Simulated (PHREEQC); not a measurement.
**Acid mine or pickling water (model solution)**

Synthetic water in mg/L, 9.8 °C, pH 2.51, pe 12.7:

| constituent | mg/L |
|---|---|
| Na | 2200 |
| K | 245 |
| Ca | 8.9 |
| Mg | 207 |
| Cl | 1250 |
| S(6) as SO4 | 4680 |
| Fe(3) | 37.8 |
| N(5) as NO3 | 5.81 |
| Mn(2) | 14.4 |

Cl is adjusted to close the charge balance.
Valence states are taken as typed.

Computed with PHREEQC (ion-association model, phreeqc.dat).

Task: Give the saturation index SI = log(IAP/K) of Goethite (FeOOH), Hematite (Fe2O3), Halite (NaCl), before anything precipitates. Which could form?

Result: Goethite +2.58; Hematite +7.10; Halite -4.34. Supersaturated: Goethite, Hematite. (pH 2.51.)

Away from 25 °C the constants follow the database's enthalpies or fits; those with neither stay at their 25 °C values.

A positive SI says that a solid can form, not how fast.
